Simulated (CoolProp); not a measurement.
A single-stage vapour-compression cycle with the fluid: evaporating at 274.15 K (dew point), condensing at 294.15 K (bubble point), superheat 2 K, subcooling 0 K, compressor efficiency 0.75, no pressure losses. The same conditions are run with several fluids, on thermodynamics alone (safety and materials aside).

Values from CoolProp's reference Helmholtz-energy equation of state of each fluid (R1336mzz(Z): McLinden 2020; vinyl chloride: Thol 2022; chlorine: Thol 2021; R1224YDZ: Akasaka 2023; isopentane: Lemmon 2006; ethane: Bücker 2006).

```csv
fluid,cooling COP,pressure ratio,discharge temperature (K),refrigerating effect (kJ/kg),volumetric capacity (kJ/m³)
R1336mzz(Z),9.52,2.42,297.6,157,?
vinyl chloride,?,1.95,317.0,315,1610
chlorine,9.43,1.83,333.2,247,3100
R1224YDZ,9.53,?,300.1,155,596
isopentane,?,2.21,298.4,322,373
ethane,6.94,1.57,307.7,224,10400
```

What belongs in the gaps?


- R1336mzz(Z), volumetric capacity (kJ/m³): 297
- vinyl chloride, cooling COP: 9.60
- R1224YDZ, pressure ratio: 2.22
- isopentane, cooling COP: 9.58
